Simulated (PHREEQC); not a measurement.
**Acid mine or pickling water (model solution)**

A made-up water analysis in mg/kgw, 3.4 °C, pH 3.26, pe 9.2:

```tsv
constituent	mg/kgw
Na	1630
K	1.96
Ca	409
Mg	136
Cl	551
S(6) as SO4	1920
Cu(2)	14.8
```

Valence states are taken as typed.

Equilibrium calculation in PHREEQC: ion-association model, phreeqc.dat.

Task: Give the saturation index SI = log(IAP/K) of Gypsum (CaSO4:2H2O), Halite (NaCl), before anything precipitates. Which could form?

Result: Gypsum -0.16; Halite -4.73. All of them are undersaturated. (pH 3.26.)

Constants without temperature data keep their 25 °C values here.

A positive SI says that a solid can form, not how fast.
